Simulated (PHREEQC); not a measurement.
Solution A (0.0045 mol/kgw H3PO4) is mixed with solution B (0.49 mmol/kgw H2S, 0.52 mmol/kgw NaCl and 2.6 mmol/kgw NaAsO2) at 25 °C; shares are by mass of water, 1 kg in all. No oxygen is let in. No CO2 enters from the air. Only these solids could form: Arsenolite, As2S3(am), Halite.

Computed with PHREEQC (ion-association model, wateq4f.dat).

Problem. Predict pH, As2S3(am) (mol) at share of solution B = 0.55, 0.8.

Solution. 
| share of solution B | pH | As2S3(am) (mol) |
|---|---|---|
| 0.55 | 3.34 | 8.95e-5 |
| 0.8 | 8.11 | 0 |

Complexes and solids missing from the database can't appear. The polysulfide entries of wateq4f.dat were taken out for this run. H3PO4, which wateq4f.dat lacks, is added to it with the constant of phreeqc.dat.
